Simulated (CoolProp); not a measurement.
A single-stage vapour-compression cycle with R1234yf: evaporating at 267.15 K (dew point), condensing at 298.15 K (bubble point), superheat 8 K, subcooling 2 K, compressor efficiency 0.75, no pressure losses. Each further row changes one setting.

The numbers come from the reference Helmholtz-energy equation of state, Lemmon 2022 in CoolProp.

```tsv
case	cooling COP	pressure ratio	discharge temperature (K)	refrigerating effect (kJ/kg)	volumetric capacity (kJ/m³)
as stated	5.57	2.66	309.7	136	1880
evaporating temperature 272.15 K	…	2.24	308.9	…	…
condensing temperature 293.15 K	…	2.31	304.5	143	1980
subcooling 7 K	5.85	2.66	309.7	143	1980
superheat 18 K	5.66	2.66	…	…	1920
compressor efficiency 0.65	…	2.66	313.4	136	1880
```

Task: Some entries are withheld; supply them.

Result: 
- evaporating temperature 272.15 K, cooling COP: 6.93
- evaporating temperature 272.15 K, refrigerating effect (kJ/kg): 139
- evaporating temperature 272.15 K, volumetric capacity (kJ/m³): 2280
- condensing temperature 293.15 K, cooling COP: 6.85
- superheat 18 K, discharge temperature (K): 319.7
- superheat 18 K, refrigerating effect (kJ/kg): 145
- compressor efficiency 0.65, cooling COP: 4.83
